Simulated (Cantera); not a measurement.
## Dilute partial oxidation

A perfectly stirred reactor is fed with 0.716 % C2H4, 3.82 % O2, 95.5 % N2, equivalence ratio 0.56, at 101000 Pa; it is held at 1375 K, and followed from long to short residence time.

Model: GRI-Mech 3.0 (53 species, 325 reactions), integrated in Cantera. GRI-Mech 3.0 was tuned for natural gas; its chemistry of ethylene as a main component is partial and can be far from experiment. The temperature is held fixed by assumption; the heat of reaction is taken as removed at once.

| τ (s) | x C2H4 | x O2 | x N2O | x CO | x HO2 | x C2H6 | x CH3 |
|---|---|---|---|---|---|---|---|
| 6.1 | 8.16e-7 | 0.0167 | 5.99e-7 | 2.48e-5 | 2.22e-7 | 2.55e-12 | 2.03e-8 |
| 2.7 | 1.29e-6 | 0.0167 | 7.57e-7 | 4.29e-5 | 3.67e-7 | 6.79e-12 | 3.82e-8 |
| 1.2 | 1.99e-6 | 0.0167 | 8.53e-7 | 7.37e-5 | 5.91e-7 | 1.67e-11 | 6.96e-8 |
| 0.54 | 3.00e-6 | 0.0168 | 8.61e-7 | 0.000125 | 9.18e-7 | 3.77e-11 | 1.21e-7 |
| 0.24 | 4.48e-6 | 0.0168 | 7.97e-7 | 0.000214 | 1.38e-6 | 8.15e-11 | 2.07e-7 |
| 0.11 | 6.51e-6 | 0.0169 | 6.98e-7 | 0.000356 | 1.97e-6 | 1.66e-10 | 3.36e-7 |
| 0.048 | 9.60e-6 | 0.0170 | 5.81e-7 | 0.000604 | 2.72e-6 | 3.56e-10 | 5.52e-7 |
| 0.022 | 1.38e-5 | 0.0172 | 4.78e-7 | 0.000980 | 3.52e-6 | 7.43e-10 | 8.69e-7 |
| 0.0097 | 2.06e-5 | 0.0175 | 3.84e-7 | 0.00160 | 4.44e-6 | 1.63e-9 | 1.40e-6 |
| 0.0043 | 3.17e-5 | 0.0180 | 3.05e-7 | 0.00253 | 5.46e-6 | 3.61e-9 | 2.28e-6 |
| 0.0019 | 5.20e-5 | 0.0187 | 2.38e-7 | 0.00386 | 6.72e-6 | 8.26e-9 | 3.90e-6 |
x: mole fraction; the columns are a selection and need not sum to one.
